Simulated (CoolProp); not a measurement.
The fluid at 220.31 K and 0.00638 MPa flows at 0.15 m/s in a round tube of 2 mm bore and 0.25 µm roughness, fully developed (64/Re and Nu = 3.66 if laminar; Colebrook and Gnielinski if turbulent). The same conditions are run with several fluids, on thermodynamics alone (safety and materials aside).

The numbers come from the reference Helmholtz-energy equation of state of each fluid (R1234yf: Lemmon 2022; R125: Lemmon 2005; R1234ze(E): Thol 2016) in CoolProp.

```
fluid       Reynolds number  Darcy friction factor  pressure drop (Pa/m)  heat-transfer coefficient (W/(m² K))  mass flow (kg/h)
----------  ---------------  ---------------------  --------------------  ------------------------------------  ----------------
R1234yf                13.2             (withheld)                  10.9                            (withheld)          0.000677
R125             (withheld)             (withheld)            (withheld)                            (withheld)          0.000711
R1234ze(E)             13.2             (withheld)                  10.9                            (withheld)          0.000677
```

### Question
What belongs in the gaps?

### Answer

- R1234yf, Darcy friction factor: 4.86
- R1234yf, heat-transfer coefficient (W/(m² K)): 13.6
- R125, Reynolds number: 13.1
- R125, Darcy friction factor: 4.87
- R125, pressure drop (Pa/m): 11.5
- R125, heat-transfer coefficient (W/(m² K)): 15.4
- R1234ze(E), Darcy friction factor: 4.84
- R1234ze(E), heat-transfer coefficient (W/(m² K)): 13.7

Transport values come from each fluid's own correlations; those of R1234yf, R1234ze(E) are estimates that may be off by 10 % or more.
